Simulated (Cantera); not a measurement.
A freely propagating, adiabatic, planar premixed flame of 7.13 % C₂H₄, 19.5 % O₂, 73.4 % N₂, equivalence ratio 1.1, unburnt at 525 K and 170000 Pa; mixture-averaged transport, grid criteria slope 0.08 and curve 0.16, no radiation.

Model: GRI-Mech 3.0 (53 species, 325 reactions), integrated in Cantera. GRI-Mech 3.0 was tuned for natural gas; its chemistry of ethylene as a main component is partial and can be far from experiment. Burning velocities carry a grid error of a few per cent, more on coarse grids.

x: mole fraction of selected species; z is measured from the peak of heat release.

| z (mm) | T (K) | u (m/s) | x C₂H₄ | x O₂ | x N₂O | x NO | x CH₂CO | x H₂ |
|---|---|---|---|---|---|---|---|---|
| -0.419 | 525 | 2.03 | 0.0713 | 0.195 | <1e-8 | <1e-8 | <1e-8 | 0.000315 |
| -0.280 | 525 | 2.03 | 0.0712 | 0.194 | <1e-8 | <1e-8 | [?] | 0.00109 |
| -0.210 | 527 | 2.04 | 0.0711 | 0.194 | <1e-8 | <1e-8 | [?] | 0.00244 |
| -0.140 | 540 | 2.10 | 0.0706 | 0.192 | <1e-8 | 1.26e-8 | [?] | 0.00562 |
| -0.0699 | 778 | 3.07 | 0.0619 | 0.173 | <1e-8 | 4.51e-7 | [?] | 0.0139 |
| -0.0349 | 1220 | 4.91 | 0.0395 | 0.133 | 1.22e-8 | 2.17e-6 | [?] | 0.0197 |
| 0 | 1668 | 6.85 | 0.0129 | 0.0854 | 4.03e-8 | 6.52e-6 | [?] | 0.0233 |
| 0.0349 | 1933 | 8.01 | 0.00160 | 0.0519 | 8.27e-8 | 1.47e-5 | [?] | 0.0213 |
| 0.0699 | 2029 | 8.41 | 8.13e-5 | 0.0348 | 1.24e-7 | 2.36e-5 | [?] | 0.0177 |
| 0.140 | 2086 | 8.60 | 8.61e-8 | 0.0235 | 1.54e-7 | 3.42e-5 | [?] | 0.0157 |
| 0.280 | 2150 | 8.79 | <1e-8 | 0.0185 | 1.49e-7 | 4.49e-5 | <1e-8 | 0.0162 |
| 0.559 | 2228 | 9.06 | <1e-8 | 0.0156 | 1.50e-7 | 6.24e-5 | <1e-8 | 0.0155 |
| 1.12 | 2315 | 9.36 | <1e-8 | 0.0128 | 1.60e-7 | 9.47e-5 | <1e-8 | 0.0138 |

Q: What belongs in the gaps?

A: 
- -0.280, x CH₂CO: 2.94e-8
- -0.210, x CH₂CO: 4.02e-7
- -0.140, x CH₂CO: 5.68e-6
- -0.0699, x CH₂CO: 0.000361
- -0.0349, x CH₂CO: 0.00219
- 0, x CH₂CO: 0.00320
- 0.0349, x CH₂CO: 0.00118
- 0.0699, x CH₂CO: 0.000181
- 0.140, x CH₂CO: 1.48e-6
